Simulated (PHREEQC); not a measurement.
PHREEQC input (ion-association model, phreeqc.dat):

```
SOLUTION 1
  temp 25
  units mmol/kgw
  pH 7 charge
  B 4
END
```

Output:

```
Initial solution 1.

-----------------------------Solution composition------------------------------

	Elements           Molality       Moles

	B                 4.000e-03   4.000e-03

----------------------------Description of solution----------------------------

                                       pH  =   5.818      Charge balance
                                       pe  =   4.000
    Specific Conductance (µS/cm,  25°C)  = 0
                        Density (g/cm³)  =   0.99713
                               Volume (L)  =   1.00312
                        Activity of water  =   1.000
                 Ionic strength (mol/kgw)  =   1.522e-06
                       Mass of water (kg)  =   1.000e+00
                 Total alkalinity (eq/kg)  =  -1.332e-19
                       Temperature (°C)  =  25.00
                  Electrical balance (eq)  =   1.332e-19
 Percent error, 100*(Cat-|An|)/(Cat+|An|)  =   0.00
                               Iterations  =   6
                                  Total H  = 1.110244e+02
                                  Total O  = 5.551822e+01

----------------------------Distribution of species----------------------------

                                               Log       Log       Log    mole V
   Species          Molality    Activity  Molality  Activity     Gamma  cm³/mol

   H+              1.522e-06   1.520e-06    -5.817    -5.818    -0.001      0.00
   OH-             6.667e-09   6.658e-09    -8.176    -8.177    -0.001     -4.14
   H2O             5.551e+01   9.999e-01     1.744    -0.000     0.000     18.07
B             4.000e-03
   H3BO3           3.998e-03   3.998e-03    -2.398    -2.398     0.000     39.23
   H2BO3-          1.516e-06   1.514e-06    -5.819    -5.820    -0.001     (0)
H(0)          3.272e-23
   H2              1.636e-23   1.636e-23   -22.786   -22.786     0.000     28.61
O(0)          0.000e+00
   O2              0.000e+00   0.000e+00   -46.808   -46.808     0.000     30.40

------------------------------Saturation indices-------------------------------

  Phase               SI** log IAP   log K(298 K,   1 atm)

  H2(g)           -19.69    -22.79   -3.10  H2
  H2O(g)           -1.50     -0.00    1.50  H2O
  O2(g)           -43.92    -46.81   -2.89  O2

**For a gas, SI = log10(fugacity). Fugacity = pressure * phi / 1 atm.
  For ideal gases, phi = 1.
```

Precipitation was switched off in this run. Rows of some solids may be left out of the saturation table. The pe isn't typed and stays at its default of 4, so the indices of metals, sulfur and redox gases mean little. The printed conductance leaves out ions that have no diffusion coefficient in the database.
